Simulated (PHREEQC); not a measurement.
Synthetic water in mg/L, 70 °C, pH 6.78, pe 0.4: Na 2010; K 247; Ca 58.4; Mg 577; Cl 4500; S(6) as SO4 107; Alkalinity as HCO3 669; B 4.6; Ba 2.75.

Valence states are taken as typed.

The numbers come from PHREEQC with the ion-association model, phreeqc.dat.

No solid was allowed to form.

Question: Order these S species by the share of S that they hold, largest first: SO4-2, MgSO4, CaSO4, KSO4-, NaSO4-.

Answer: MgSO4 (51 %), SO4-2 (40 %), NaSO4- (6.4 %), CaSO4 (1.1 %), KSO4- (0.97 %)

Question: Order these Ca species by the share of Ca that they hold, largest first: CaSO4, Ca+2, CaCO3, CaHCO3+.

Answer: Ca+2 (94 %), CaHCO3+ (4.8 %), CaSO4 (0.85 %), CaCO3 (0.53 %)

The pH is 6.78 and the ionic strength 0.164 mol/kgw. Examples of supersaturated solids here: Barite. Others may be too. Species that the database lacks are ignored. At this temperature some constants are extrapolated from 25 °C, and those without enthalpy data are left unchanged.
